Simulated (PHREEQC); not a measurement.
PHREEQC input (ion-association model, phreeqc.dat):

```
SOLUTION 1
  temp 20
  units mmol/kgw
  pH 7 charge
  S(6) 30.9
  Mn(2) 2.9
  Mg 28
  Cl 16.3
  Na 3.3
END
```

Output (species under 1e-08 mol/kgw left out):

```
Initial solution 1.

-----------------------------Solution composition------------------------------

	Elements           Molality       Moles

	Cl                1.630e-02   1.630e-02
	Mg                2.800e-02   2.800e-02
	Mn(2)             2.900e-03   2.900e-03
	Na                3.300e-03   3.300e-03
	S(6)              3.090e-02   3.090e-02

----------------------------Description of solution----------------------------

                                       pH  =   2.160      Charge balance
                                       pe  =   4.000
    Specific Conductance (µS/cm,  20°C)  = 6343
                        Density (g/cm³)  =   1.00231
                               Volume (L)  =   1.00216
                        Activity of water  =   0.999
                 Ionic strength (mol/kgw)  =   8.853e-02
                       Mass of water (kg)  =   1.000e+00
                 Total alkalinity (eq/kg)  =  -1.300e-02
                       Temperature (°C)  =  20.00
                  Electrical balance (eq)  =   1.964e-15
 Percent error, 100*(Cat-|An|)/(Cat+|An|)  =   0.00
                               Iterations  =  10
                                  Total H  = 1.110254e+02
                                  Total O  = 5.562982e+01

----------------------------Distribution of species----------------------------

                                               Log       Log       Log    mole V
   Species          Molality    Activity  Molality  Activity     Gamma  cm³/mol

   H+              8.312e-03   6.911e-03    -2.080    -2.160    -0.080      0.00
   H2O             5.551e+01   9.987e-01     1.744    -0.001     0.000     18.05
Cl            1.630e-02
   Cl-             1.624e-02   1.262e-02    -1.789    -1.899    -0.110     18.14
   MnCl+           5.483e-05   4.344e-05    -4.261    -4.362    -0.101     -4.29
   MnCl2           2.345e-07   2.393e-07    -6.630    -6.621     0.009     92.48
Mg            2.800e-02
   Mg+2            1.840e-02   7.774e-03    -1.735    -2.109    -0.374    -21.01
   MgSO4           9.603e-03   9.801e-03    -2.018    -2.009     0.009      5.63
Mn(2)         2.900e-03
   Mn+2            2.026e-03   8.449e-04    -2.693    -3.073    -0.380    -18.37
   MnSO4           8.192e-04   8.360e-04    -3.087    -3.078     0.009     24.92
   MnCl+           5.483e-05   4.344e-05    -4.261    -4.362    -0.101     -4.29
   MnCl2           2.345e-07   2.393e-07    -6.630    -6.621     0.009     92.48
Na            3.300e-03
   Na+             3.205e-03   2.544e-03    -2.494    -2.595    -0.100     -1.39
   NaSO4-          9.496e-05   7.568e-05    -4.022    -4.121    -0.099     16.22
S(6)          3.090e-02
   SO4-2           1.569e-02   6.131e-03    -1.804    -2.212    -0.408     14.76
   MgSO4           9.603e-03   9.801e-03    -2.018    -2.009     0.009      5.63
   HSO4-           4.688e-03   3.702e-03    -2.329    -2.432    -0.103     40.14
   MnSO4           8.192e-04   8.360e-04    -3.087    -3.078     0.009     24.92
   NaSO4-          9.496e-05   7.568e-05    -4.022    -4.121    -0.099     16.22

------------------------------Saturation indices-------------------------------

  Phase               SI** log IAP   log K(293 K,   1 atm)

  H2(g)           -12.36    -15.45   -3.09  H2
  H2O(g)           -1.63     -0.00    1.63  H2O
  Halite           -6.06     -4.49    1.57  NaCl
  Hausmannite     -46.23     16.06   62.29  Mn3O4
  Manganite       -17.93      7.41   25.34  MnOOH
  O2(g)           -60.27    -63.12   -2.85  O2
  Pyrochroite     -13.95      1.25   15.20  Mn(OH)2
  Pyrolusite      -28.63     13.57   42.19  MnO2:H2O

**For a gas, SI = log10(fugacity). Fugacity = pressure * phi / 1 atm.
  For ideal gases, phi = 1.
```

No solid was allowed to form. Species that the database lacks are ignored. Rows of some solids may be left out of the saturation table. The pe isn't typed and stays at its default of 4, so the indices of metals, sulfur and redox gases mean little.
